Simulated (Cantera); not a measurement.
Predominance diagram of Cu at 1525 K against the partial pressures of O2 and F2 (log10, bar). Source: NASA polynomial tables (part measured, part estimated), evaluated in Cantera. Candidates: Cu(l), CuF2(l), Cu2O(l). Only these pure phases compete in this equilibrium. 

```
log p(F2) \ log p(O2)
        columns: -8, -7.6, -7.2, -6.9, -6.5, -6.1, -5.7, -5.3, -5, -4.6, -4.2, -3.8, -3.4, -3, -2.7, -2.3, -1.9, -1.5, -1.1, -0.8, -0.4, 0
      0  A A A A A A A A A A A A A A A A A A A A A A
     -3  A A A A A A A A A A A A A A A A A A A A A A
     -6  A A A A A A A A A A A A A A A A A A A A A A
     -9  A A A A A A A A A A A A A A A A A A A A A A
    -12  B B B B B B B B B B B C C C C C C C C C C C
    -15  B B B B B B B B B B B C C C C C C C C C C C
    -18  B B B B B B B B B B B C C C C C C C C C C C
    -21  B B B B B B B B B B B C C C C C C C C C C C
    -24  B B B B B B B B B B B C C C C C C C C C C C
    -27  B B B B B B B B B B B C C C C C C C C C C C
```

A: CuF2(l); B: Cu(l); C: Cu2O(l).
